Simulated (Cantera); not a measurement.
Equilibrium for silicon oxide and oxynitride deposition: TEOS + CO2

Feed: 1 mol TEOS, 15 mol CO2.

Cantera equilibrium calculation (NASA polynomials, part measured and part estimated; ideal gas, pure solids and liquids). Candidate condensed phases: C, C6H6, C7H8, C8H18, H2O, Si, SiC, SiO2; 123 gas species. The feed counts by its element totals alone. The tables hold silica as quartz up to 1696 K and as liquid above; real silica turns to tridymite and cristobalite and melts near 1996 K. Rates play no part.

Stable condensed phases:

```
T in °C \ P in Pa
              5     21     85    350   1400   5900  24000 100000
   1502       A      A      A      A      A      A      A      A
   1352       A      A      A      A      A      A      A      A
   1202       A      A      A      A      A      A      A      A
   1052       A      A      A      A      A      A      A      A
    902       A      A      A      A      A      A      A      A
    752       A      A      A      A      A      A      A      A
    602       A      A      A      A      A      A      B      B
    452       A      A      A      B      B      B      B      B
    302       B      B      B      B      B      B      B      B
```

A: SiO2; B: C + SiO2.
